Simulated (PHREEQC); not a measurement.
A solution holds 0.01 mol/kgw BaCl2, 3.4e-05 mol/kgw NaHCO3 and 3.6e-05 mol/kgw MgSO4, at 65 °C. Closed to the air; pH follows from the charge balance.

The numbers come from PHREEQC with the ion-association model, wateq4f.dat.

Each row changes one thing in this solution. No solid was allowed to form.

```csv
case,pH,BaSO4 (mol/kgw),SO4-2 (mol/kgw),BaOH+ (mol/kgw),SI of Barite (BaSO4)
as made,7.23,2.00e-5,1.59e-5,3.42e-9,+2.19
NaHCO3 left out,6.45,2.00e-5,1.59e-5,5.69e-10,+2.19
diluted 2-fold with water,7.12,8.43e-6,9.53e-6,1.52e-9,+1.81
temperature from 65 to 15 °C,7.93,2.11e-5,1.49e-5,1.82e-8,+2.77
diluted 10-fold with water,6.83,8.30e-7,2.77e-6,1.89e-10,+0.80
MgSO4 replaced by FeSO4 at the same molality,7.12,2.01e-5,1.59e-5,2.70e-9,+2.19
temperature from 65 to 75 °C,7.12,1.98e-5,1.61e-5,2.66e-9,+2.14
```

Some of these states are supersaturated (in Barite, for instance). Away from 25 °C the constants follow the database's enthalpies or fits; those with neither stay at their 25 °C values.
